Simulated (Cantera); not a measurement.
What does this Cantera script print?

```python
import numpy as np
import cantera as ct

gas = ct.Solution("gri30.yaml")
gas.TPX = 525, 730000, {'C2H4': 1, 'O2': 4.29, 'N2': 16.1}
inlet = ct.Reservoir(gas, clone=True)
gas.equilibrate("HP")  # start burning
reactor = ct.IdealGasConstPressureReactor(gas, energy="on", clone=False)
exhaust = ct.Reservoir(gas, clone=True)
tau = [0.18, 0.084, 0.039, 0.018, 0.0085, 0.004, 0.0018, 0.00086, 0.0004, 0.00019, 8.7e-05, 4e-05][0]
for a, b in ((inlet, reactor), (reactor, exhaust)):
    ct.MassFlowController(a, b, mdot=lambda t: reactor.mass / tau)
net = ct.ReactorNet([reactor])
show = ['C2H4', 'O2', 'NO2', 'CH3', 'C2H']

rows = []
print(f"{'tau/s':>10s}{'T/K':>9s}" + "".join(f"{s:>11s}" for s in show))
for tau in [0.18, 0.084, 0.039, 0.018, 0.0085, 0.004, 0.0018, 0.00086, 0.0004, 0.00019, 8.7e-05, 4e-05]:
    net.initial_time = 0.0
    net.advance(30 * tau)
    before = gas.X
    net.advance(40 * tau)
    drift = np.max(np.abs(gas.X - before) / (gas.X + 1e-9))
    rows.append([gas.T, *gas[show].X, drift])
    print(f"{tau:10.3e}{gas.T:9.1f}" + "".join(f"{x:11.3e}" for x in gas[show].X))
```

Result:

```
     tau/s      T/K       C2H4         O2        NO2        CH3        C2H
 1.800e-01   2168.5  2.620e-07  5.862e-02  5.665e-06  1.896e-08  9.070e-10
 8.400e-02   2170.2  5.479e-07  5.912e-02  3.851e-06  4.013e-08  1.904e-09
 3.900e-02   2171.0  1.141e-06  5.952e-02  2.433e-06  8.489e-08  3.973e-09
 1.800e-02   2170.5  2.346e-06  5.982e-02  1.501e-06  1.785e-07  8.149e-09
 8.500e-03   2168.1  4.559e-06  6.005e-02  9.795e-07  3.593e-07  1.572e-08
 4.000e-03   2162.9  8.448e-06  6.030e-02  6.991e-07  7.026e-07  2.871e-08
 1.800e-03   2152.9  1.529e-05  6.066e-02  5.381e-07  1.372e-06  5.046e-08
 8.600e-04   2137.8  2.539e-05  6.120e-02  4.321e-07  2.468e-06  7.988e-08
 4.000e-04   2114.1  4.205e-05  6.209e-02  3.278e-07  4.438e-06  1.220e-07
 1.900e-04   2080.5  6.885e-05  6.347e-02  2.337e-07  7.794e-06  1.762e-07
 8.700e-05   2030.4  1.191e-04  6.575e-02  1.563e-07  1.422e-05  2.474e-07
 4.000e-05   1960.0  2.219e-04  6.947e-02  1.013e-07  2.697e-05  3.289e-07
```

Computed with Cantera and GRI-Mech 3.0 (53 species, 325 reactions). GRI-Mech 3.0 was tuned for natural gas; its chemistry of ethylene as a main component is partial and can be far from experiment.
